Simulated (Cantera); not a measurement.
Predominance diagram of Cr at 1475 K against the partial pressures of O2 and N2 (log10, bar). Standard-state values (1 bar) from the NASA 1993 polynomials, evaluated with Cantera. Candidates: Cr(s), CrN(s), Cr2N(s), Cr2O3(s). Only these pure phases compete in this equilibrium. 

```
log p(N2) \ log p(O2)
        columns: -24, -22.8, -21.6, -20.4, -19.2, -18, -16.8, -15.6, -14.4, -13.2, -12, -10.8, -9.6, -8.4, -7.2, -6, -4.8, -3.6, -2.4, -1.2, 0
      0  A A A A A A B B B B B B B B B B B B B B B
   -1.4  A A A A A A B B B B B B B B B B B B B B B
   -2.8  C C C C C C B B B B B B B B B B B B B B B
   -4.2  C C C C C C B B B B B B B B B B B B B B B
   -5.6  C C C C C C B B B B B B B B B B B B B B B
     -7  C C C C C C B B B B B B B B B B B B B B B
   -8.4  C C C C C C B B B B B B B B B B B B B B B
   -9.8  C C C C C C B B B B B B B B B B B B B B B
  -11.2  C C C C C C B B B B B B B B B B B B B B B
  -12.6  C C C C C C B B B B B B B B B B B B B B B
    -14  C C C C C C B B B B B B B B B B B B B B B
```

A: Cr2N(s); B: Cr2O3(s); C: Cr(s).
